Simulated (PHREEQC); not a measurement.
Part of a PHREEQC output (ion-association model, wateq4f.dat) (species under 1e-09 mol/kgw left out):

```
Initial solution 1.

-----------------------------Solution composition------------------------------

	Elements           Molality       Moles

	B                 2.300e-02   2.300e-02
	Cu(2)             1.400e-01   1.400e-01
	F                 9.200e-02   9.200e-02
	Na                5.400e-04   5.400e-04
	S(6)              1.403e-01   1.403e-01

----------------------------Description of solution----------------------------

                                       pH  =   2.175      Charge balance
                                       pe  =   4.000
                        Activity of water  =   0.996
                 Ionic strength (mol/kgw)  =   2.960e-01
                       Mass of water (kg)  =   1.000e+00
                 Total alkalinity (eq/kg)  =  -9.200e-02
                       Temperature (°C)  =  25.00
                  Electrical balance (eq)  =   1.239e-11
 Percent error, 100*(Cat-|An|)/(Cat+|An|)  =   0.00
                               Iterations  =  10
                                  Total H  = 1.110473e+02
                                  Total O  = 5.607321e+01

----------------------------Distribution of species----------------------------

                                               Log       Log       Log    mole V
   Species          Molality    Activity  Molality  Activity     Gamma  cm³/mol

   H+              8.542e-03   6.686e-03    -2.068    -2.175    -0.106      0.00
   H2O             5.551e+01   9.957e-01     1.744    -0.002     0.000     18.07
B             2.300e-02
   BF4-            2.015e-02   1.296e-02    -1.696    -1.887    -0.192     (0)
   H3BO3           1.403e-03   1.502e-03    -2.853    -2.823     0.030     (0)
   BF3OH-          1.185e-03   7.618e-04    -2.926    -3.118    -0.192     (0)
   BF2(OH)2-       2.587e-04   1.664e-04    -3.587    -3.779    -0.192     (0)
   BF(OH)3-        5.783e-07   3.718e-07    -6.238    -6.430    -0.192     (0)
Cu(2)         1.400e-01
   Cu+2            7.509e-02   2.188e-02    -1.124    -1.660    -0.536     (0)
   CuSO4           6.457e-02   6.913e-02    -1.190    -1.160     0.030     (0)
   CuF+            3.373e-04   2.475e-04    -3.472    -3.606    -0.134     (0)
   CuOH+           4.728e-08   3.258e-08    -7.325    -7.487    -0.162     (0)
   Cu2(OH)2+2      1.602e-09   4.644e-10    -8.795    -9.333    -0.538     (0)
F             9.200e-02
   BF4-            2.015e-02   1.296e-02    -1.696    -1.887    -0.192     (0)
   HF              5.825e-03   6.235e-03    -2.235    -2.205     0.030     (0)
   BF3OH-          1.185e-03   7.618e-04    -2.926    -3.118    -0.192     (0)
   F-              9.212e-04   6.218e-04    -3.036    -3.206    -0.171     (0)
   CuF+            3.373e-04   2.475e-04    -3.472    -3.606    -0.134     (0)
   BF2(OH)2-       2.587e-04   1.664e-04    -3.587    -3.779    -0.192     (0)
   H2F2            9.464e-05   1.013e-04    -4.024    -3.994     0.030     (0)
   HF2-            2.204e-05   1.488e-05    -4.657    -4.828    -0.171     (0)
   BF(OH)3-        5.783e-07   3.718e-07    -6.238    -6.430    -0.192     (0)
   NaF             1.214e-07   1.300e-07    -6.916    -6.886     0.030     (0)
Na            5.400e-04
   Na+             5.009e-04   3.632e-04    -3.300    -3.440    -0.140     (0)
   NaSO4-          3.899e-05   2.817e-05    -4.409    -4.550    -0.141     (0)
   NaF             1.214e-07   1.300e-07    -6.916    -6.886     0.030     (0)
S(6)          1.403e-01
   CuSO4           6.457e-02   6.913e-02    -1.190    -1.160     0.030     (0)
   SO4-2           6.132e-02   1.548e-02    -1.212    -1.810    -0.598     (0)
   HSO4-           1.434e-02   1.006e-02    -1.844    -1.997    -0.154     (0)
   NaSO4-          3.899e-05   2.817e-05    -4.409    -4.550    -0.141     (0)

------------------------------Saturation indices-------------------------------

  Phase               SI** log IAP   log K(298 K,   1 atm)

  Antlerite        -6.39      1.90    8.29  Cu3(OH)4SO4
  Brochantite     -10.75      4.59   15.34  Cu4(OH)6SO4
  Chalcanthite     -0.84     -3.48   -2.64  CuSO4:5H2O
  Cu(OH)2          -5.95      2.69    8.64  Cu(OH)2
  CuF2             -7.45     -8.07   -0.62  CuF2
  CuF2:2H2O        -3.53     -8.08   -4.55  CuF2:2H2O
  CuOCuSO4        -12.31     -0.78   11.53  CuO:CuSO4
  CuSO4            -6.48     -3.47    3.01  CuSO4
  H2(g)           -12.35    -15.50   -3.15  H2
  H2O(g)           -1.51     -0.00    1.51  H2O
  Langite         -12.20      4.59   16.79  Cu4(OH)6SO4:H2O
  Mirabilite       -7.59     -8.71   -1.11  Na2SO4:10H2O
  O2(g)           -58.49    -61.38   -2.89  O2
  Tenorite         -4.93      2.69    7.62  CuO
  Thenardite       -8.51     -8.69   -0.18  Na2SO4

**For a gas, SI = log10(fugacity). Fugacity = pressure * phi / 1 atm.
  For ideal gases, phi = 1.
```

Problem. What share of the S does its main species hold, and what mean charge does dissolved S carry?

Solution. CuSO4 holds 46 % of the S; over all its species the charge per S is -0.98.

No solid was allowed to form. Species that the database lacks are ignored. Real BF4- forms and hydrolyses slowly; the run takes it at equilibrium. Rows of some solids may be left out of the saturation table. The pe isn't typed and stays at its default of 4, so the indices of metals, sulfur and redox gases mean little.
